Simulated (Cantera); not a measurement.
A Cantera script and what it prints.

```python
import numpy as np
import cantera as ct

gas_names = """
    C CH CH2 CH3 CH2OH CH3O CH4 CH3OH CO CO2 COOH C2 C2H CHCO,ketyl C2H2,acetylene C2H2,vinylidene
    CH2CO,ketene C2H3,vinyl CH3CO,acetyl C2H4 C2H4O,ethylen CH3CHO,ethanal CH3COOH (HCOOH)2 C2H5 C2H6
    CH3OCH3 C2H5OH C2O C3 C3H3,propargyl C3H4,allene C3H4,propyne C3H4,cyclo- C3H5,allyl C3H6,propylene
    C3H6,cyclo- C3H6O C3H7,n-propyl C3H7,i-propyl C3H8 C3H8O,1propanol C3H8O,2propanol C3O2 C4 C4H2
    C4H4,1,3-cyclo- C4H6,butadiene C4H6,2-butyne C4H6,cyclo- C4H8,1-butene C4H8,cis2-buten
    C4H8,tr2-butene C4H8,isobutene C4H8,cyclo- (CH3COOH)2 C4H9,n-butyl C4H9,i-butyl C4H9,s-butyl
    C4H9,t-butyl C4H10,isobutane C4H10,n-butane C5 C5H6,1,3cyclo- C5H8,cyclo- C5H10,1-pentene
    C5H10,cyclo- C5H11,pentyl C5H11,t-pentyl C5H12,n-pentane C5H12,i-pentane CH3C(CH3)2CH3 C6H2
    C6H5,phenyl C6H5O,phenoxy C6H6 C6H5OH,phenol C6H10,cyclo- C6H12,1-hexene C6H12,cyclo- C6H13,n-hexyl
    C7H7,benzyl C7H8 C7H8O,cresol C7H14,1-heptene C7H15,n-heptyl C7H16,n-heptane C8H8,styrene
    C8H10,ethylbenz C8H16,1-octene C8H17,n-octyl C8H18,isooctane C8H18,n-octane C9H19,n-nonyl
    C10H8,naphthale C10H21,n-decyl C12H9,o-bipheny C12H10,bipheny H HCO HO2 H2 HCHO,formaldehy HCOOH H2O
    H2O2 O OH O2 O3 Si SiC SiC2 SiC4H12 SiH SiH2 SiH3 SiH4 SiO SiO2 Si2 Si2C Si3
""".split()
cond_names = """
    C(gr) C6H6(L) C7H8(L) C8H18(L),n-octa H2O(s) H2O(L) Si(cr) Si(L) SiC(b) SiO2(Lqz) SiO2(hqz) SiO2(L)
""".split()


def load(file, names, dense=False):
    # The tables refer to 1 bar. Condensed volumes are neglected.
    table = {s.name: s for s in ct.Species.list_from_file(file)}
    out = []
    for n in names:
        d = dict(table[n].input_data)
        d["thermo"] = dict(d["thermo"], **{"reference-pressure": 1e5})
        if dense:
            d["equation-of-state"] = {"model": "constant-volume", "density": "1e6 g/cm^3"}
        out.append(ct.Species.from_dict(d))
    return out


gas = ct.Solution(thermo="ideal-gas", species=load("nasa_gas.yaml", gas_names))
cond = {s.name: ct.Solution(thermo="fixed-stoichiometry", species=[s], name=s.name)
        for s in load("nasa_condensed.yaml", cond_names, dense=True)}
atoms = {
    'Si': {'Si': 1},
    'CO2': {'C': 1, 'O': 2},
    'H2': {'H': 2},
}
top_T = {'C(gr)': 4500, 'SiC(b)': 3050}  # K; cautious upper limits of use, not melting points


def equilibrate(T, P, feed):
    n = {}
    for name, mol in feed.items():
        for a, k in atoms[name].items():
            n[a] = n.get(a, 0.0) + k * mol
    gas.TPX = T, P, n
    mass = sum(n.values()) * gas.mean_molecular_weight
    gas.equilibrate("TP")
    valid = [c for c in cond.values() if c.min_temp <= T <= top_T.get(c.name, c.max_temp)]
    mix = ct.Mixture([(gas, mass / gas.mean_molecular_weight)] + [(c, 0.0) for c in valid])
    mix.T, mix.P = T, P
    mix.equilibrate("TP", solver="vcs", rtol=1e-11, max_steps=5000)
    return mix


results = []
P = 10000  # Pa
for T in [1073, 1223, 1373, 1523, 1673, 1823, 1973, 2123, 2273]:
    for m in [0.15, 0.17, 0.2, 0.23, 0.27, 0.31, 0.36, 0.42, 0.48, 0.56, 0.65, 0.75, 0.87]:
        feed = {'Si': 1, 'CO2': m, 'H2': 25}  # mol
        mix = equilibrate(T, P, feed)
        results.append((T, P, feed, dict(zip(mix.species_names, mix.species_moles))))

for T, P, feed, n in results:
    print(f"{T:7g} {feed['CO2']:10.4g}  " + (" + ".join(c for c in cond_names if n.get(c, 0) > 1e-12) or "gas only"))
```

Output:

```
   1073       0.15  Si(cr) + SiC(b) + SiO2(hqz)
   1073       0.17  Si(cr) + SiC(b) + SiO2(hqz)
   1073        0.2  Si(cr) + SiC(b) + SiO2(hqz)
   1073       0.23  Si(cr) + SiC(b) + SiO2(hqz)
   1073       0.27  Si(cr) + SiC(b) + SiO2(hqz)
   1073       0.31  Si(cr) + SiC(b) + SiO2(hqz)
   1073       0.36  Si(cr) + SiC(b) + SiO2(hqz)
   1073       0.42  Si(cr) + SiC(b) + SiO2(hqz)
   1073       0.48  Si(cr) + SiC(b) + SiO2(hqz)
   1073       0.56  C(gr) + SiC(b) + SiO2(hqz)
   1073       0.65  C(gr) + SiC(b) + SiO2(hqz)
   1073       0.75  C(gr) + SiC(b) + SiO2(hqz)
   1073       0.87  C(gr) + SiC(b) + SiO2(hqz)
   1223       0.15  Si(cr) + SiC(b) + SiO2(hqz)
   1223       0.17  Si(cr) + SiC(b) + SiO2(hqz)
   1223        0.2  Si(cr) + SiC(b) + SiO2(hqz)
   1223       0.23  Si(cr) + SiC(b) + SiO2(hqz)
   1223       0.27  Si(cr) + SiC(b) + SiO2(hqz)
   1223       0.31  Si(cr) + SiC(b) + SiO2(hqz)
   1223       0.36  Si(cr) + SiC(b) + SiO2(hqz)
   1223       0.42  Si(cr) + SiC(b) + SiO2(hqz)
   1223       0.48  Si(cr) + SiC(b) + SiO2(hqz)
   1223       0.56  C(gr) + SiC(b) + SiO2(hqz)
   1223       0.65  C(gr) + SiC(b) + SiO2(hqz)
   1223       0.75  C(gr) + SiC(b) + SiO2(hqz)
   1223       0.87  C(gr) + SiC(b) + SiO2(hqz)
   1373       0.15  Si(cr) + SiC(b) + SiO2(hqz)
   1373       0.17  Si(cr) + SiC(b) + SiO2(hqz)
   1373        0.2  Si(cr) + SiC(b) + SiO2(hqz)
   1373       0.23  Si(cr) + SiC(b) + SiO2(hqz)
   1373       0.27  Si(cr) + SiC(b) + SiO2(hqz)
   1373       0.31  Si(cr) + SiC(b) + SiO2(hqz)
   1373       0.36  Si(cr) + SiC(b) + SiO2(hqz)
   1373       0.42  Si(cr) + SiC(b) + SiO2(hqz)
   1373       0.48  Si(cr) + SiC(b) + SiO2(hqz)
   1373       0.56  SiC(b) + SiO2(hqz)
   1373       0.65  SiC(b) + SiO2(hqz)
   1373       0.75  SiC(b) + SiO2(hqz)
   1373       0.87  SiC(b) + SiO2(hqz)
   1523       0.15  Si(cr) + SiC(b) + SiO2(hqz)
   1523       0.17  Si(cr) + SiC(b) + SiO2(hqz)
   1523        0.2  Si(cr) + SiC(b) + SiO2(hqz)
   1523       0.23  Si(cr) + SiC(b) + SiO2(hqz)
   1523       0.27  Si(cr) + SiC(b) + SiO2(hqz)
   1523       0.31  Si(cr) + SiC(b) + SiO2(hqz)
   1523       0.36  Si(cr) + SiC(b) + SiO2(hqz)
   1523       0.42  Si(cr) + SiC(b) + SiO2(hqz)
   1523       0.48  SiC(b) + SiO2(hqz)
   1523       0.56  SiC(b) + SiO2(hqz)
   1523       0.65  SiC(b) + SiO2(hqz)
   1523       0.75  SiC(b) + SiO2(hqz)
   1523       0.87  SiC(b) + SiO2(hqz)
   1673       0.15  Si(cr) + SiC(b)
   1673       0.17  Si(cr) + SiC(b)
   1673        0.2  Si(cr) + SiC(b)
   1673       0.23  Si(cr) + SiC(b)
   1673       0.27  Si(cr) + SiC(b)
   1673       0.31  Si(cr) + SiC(b)
   1673       0.36  SiC(b)
   1673       0.42  SiC(b)
   1673       0.48  SiC(b)
   1673       0.56  SiC(b)
   1673       0.65  SiC(b)
   1673       0.75  SiC(b)
   1673       0.87  SiC(b)
   1823       0.15  Si(L) + SiC(b)
   1823       0.17  Si(L) + SiC(b)
   1823        0.2  Si(L) + SiC(b)
   1823       0.23  Si(L) + SiC(b)
   1823       0.27  Si(L) + SiC(b)
   1823       0.31  Si(L) + SiC(b)
   1823       0.36  Si(L) + SiC(b)
   1823       0.42  SiC(b)
   1823       0.48  SiC(b)
   1823       0.56  SiC(b)
   1823       0.65  SiC(b)
   1823       0.75  SiC(b)
   1823       0.87  SiC(b)
   1973       0.15  Si(L) + SiC(b)
   1973       0.17  Si(L) + SiC(b)
   1973        0.2  Si(L) + SiC(b)
   1973       0.23  Si(L) + SiC(b)
   1973       0.27  Si(L) + SiC(b)
   1973       0.31  Si(L) + SiC(b)
   1973       0.36  Si(L) + SiC(b)
   1973       0.42  Si(L) + SiC(b)
   1973       0.48  SiC(b)
   1973       0.56  SiC(b)
   1973       0.65  SiC(b)
   1973       0.75  SiC(b)
   1973       0.87  SiC(b)
   2123       0.15  Si(L) + SiC(b)
   2123       0.17  Si(L) + SiC(b)
   2123        0.2  Si(L) + SiC(b)
   2123       0.23  Si(L) + SiC(b)
   2123       0.27  Si(L) + SiC(b)
   2123       0.31  Si(L) + SiC(b)
   2123       0.36  Si(L) + SiC(b)
   2123       0.42  Si(L) + SiC(b)
   2123       0.48  Si(L) + SiC(b)
   2123       0.56  Si(L) + SiC(b)
   2123       0.65  SiC(b)
   2123       0.75  SiC(b)
   2123       0.87  SiC(b)
   2273       0.15  Si(L)
   2273       0.17  Si(L)
   2273        0.2  Si(L)
   2273       0.23  Si(L)
   2273       0.27  Si(L)
   2273       0.31  Si(L)
   2273       0.36  Si(L)
   2273       0.42  Si(L)
   2273       0.48  Si(L)
   2273       0.56  Si(L)
   2273       0.65  Si(L)
   2273       0.75  gas only
   2273       0.87  gas only
```

Method: chemical equilibrium by Gibbs-energy minimisation in Cantera with the NASA 1993 tables (ideal gas, pure condensed phases). Mutual solubility and eutectic melting of coexisting phases are not modelled. The tables hold silica as quartz up to 1696 K and as liquid above; real silica turns to tridymite and cristobalite and melts near 1996 K.
